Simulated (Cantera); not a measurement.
## Premixed flame

A freely propagating, adiabatic, planar premixed flame of CH₃OH : O₂ : N₂ = 1 : 1.07 : 4.03 (molar parts), equivalence ratio 1.4, unburnt at 323 K and 101000 Pa; multicomponent+Soret transport, grid criteria slope 0.08 and curve 0.16, no radiation.

Computed with Cantera and GRI-Mech 3.0 (53 species, 325 reactions). GRI-Mech 3.0 was tuned for natural gas; its chemistry of methanol as a main component is partial and can be far from experiment. Burning velocities carry a grid error of a few per cent, more on coarse grids.

```csv
z (mm),T (K),u (m/s),x CH₃OH,x O₂,x CH₂CO,x HO₂,x H₂O₂,x H₂O
-0.841,323,0.539,0.164,0.175,<1e-8,5.85e-8,2.37e-7,2.36e-5
-0.560,325,0.544,0.163,0.174,<1e-8,1.07e-6,4.36e-6,0.000373
-0.420,335,0.563,0.162,0.173,1.15e-8,6.29e-6,2.44e-5,0.00188
-0.280,422,0.721,0.157,0.165,2.57e-7,7.46e-5,0.000210,0.0139
-0.140,862,1.54,0.114,0.126,3.52e-6,0.000848,0.00119,0.0712
-0.0701,1250,2.34,0.0624,0.0871,8.60e-6,0.00230,0.00169,0.124
0,1630,3.18,0.00962,0.0472,1.55e-5,0.00159,0.000229,0.181
0.0701,1765,3.47,0.000134,0.0241,3.95e-6,4.57e-5,9.97e-7,0.210
0.140,1807,3.55,5.18e-7,0.0116,2.67e-7,6.90e-6,3.43e-7,0.221
0.280,1853,3.61,<1e-8,0.00375,<1e-8,2.35e-6,2.71e-7,0.224
0.560,1899,3.68,<1e-8,0.00167,<1e-8,1.13e-6,1.85e-7,0.223
1.12,1946,3.76,<1e-8,0.000933,<1e-8,6.48e-7,1.15e-7,0.225
2.24,1987,3.83,<1e-8,0.000433,<1e-8,3.10e-7,6.25e-8,0.229
```
x: mole fraction of selected species; z is measured from the peak of heat release.

| Property | Result |
|---|---|
| laminar burning velocity | 53.8 cm/s |
| thermal thickness | 0.280 mm |
| peak x(CH₂CO) | 1.55e-5 |
| peak x(HO₂) | 0.00280 |
| peak x(H₂O₂) | 0.00171 |
| grid points | 134 |
